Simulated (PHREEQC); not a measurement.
PHREEQC input (ion-association model, phreeqc.dat):

```
SOLUTION 1
  temp 20
  pressure 100
  units mol/kgw
  pH 7 charge
  F 0.055
  K 0.055
END
```

Output:

```
Initial solution 1.

-----------------------------Solution composition------------------------------

	Elements           Molality       Moles

	F                 5.500e-02   5.500e-02
	K                 5.500e-02   5.500e-02

----------------------------Description of solution----------------------------

                                       pH  =   7.937      Charge balance
                                       pe  =   4.000
    Specific Conductance (µS/cm,  20°C)  = 5460
                        Density (g/cm³)  =   1.00546
                               Volume (L)  =   0.99775
                        Activity of water  =   0.998
                 Ionic strength (mol/kgw)  =   5.500e-02
                       Mass of water (kg)  =   1.000e+00
                 Total alkalinity (eq/kg)  =  -7.068e-18
                       Temperature (°C)  =  20.00
                           Pressure (atm)  = 100.00
                  Electrical balance (eq)  =  -5.437e-16
 Percent error, 100*(Cat-|An|)/(Cat+|An|)  =  -0.00
                               Iterations  =   5
                                  Total H  = 1.110124e+02
                                  Total O  = 5.550622e+01

----------------------------Distribution of species----------------------------

                                               Log       Log       Log    mole V
   Species          Molality    Activity  Molality  Activity     Gamma  cm³/mol

   OH-             7.996e-07   6.454e-07    -6.097    -6.190    -0.093     -3.59
   H+              1.359e-08   1.157e-08    -7.867    -7.937    -0.070      0.00
   H2O             5.551e+01   9.981e-01     1.744    -0.001     0.000     17.97
F             5.500e-02
   F-              5.500e-02   4.439e-02    -1.260    -1.353    -0.093     -0.92
   HF              6.584e-07   6.668e-07    -6.181    -6.176     0.006     12.47
   HF2-            1.276e-07   1.043e-07    -6.894    -6.982    -0.087     22.04
H(0)          1.750e-27
   H2              8.750e-28   8.862e-28   -27.058   -27.052     0.006     28.56
K             5.500e-02
   K+              5.500e-02   4.448e-02    -1.260    -1.352    -0.092      9.34
O(0)          0.000e+00
   O2              0.000e+00   0.000e+00   -40.015   -40.009     0.006     29.86

------------------------------Saturation indices-------------------------------

  Phase               SI** log IAP   log K(293 K, 100 atm)

  H2(g)           -23.91    -27.05   -3.14  H2
  H2O(g)           -1.60     -0.00    1.60  H2O
  O2(g)           -37.10    -40.01   -2.91  O2

**For a gas, SI = log10(fugacity). Fugacity = pressure * phi / 1 atm.
  For ideal gases, phi = 1.
```

No solid was allowed to form. Under pressure, the constants of complexes without a molar volume in the database are unreliable. Rows of some solids may be left out of the saturation table. The pe isn't typed and stays at its default of 4, so the indices of metals, sulfur and redox gases mean little. Solids without a molar volume get a wrong pressure term in the table.
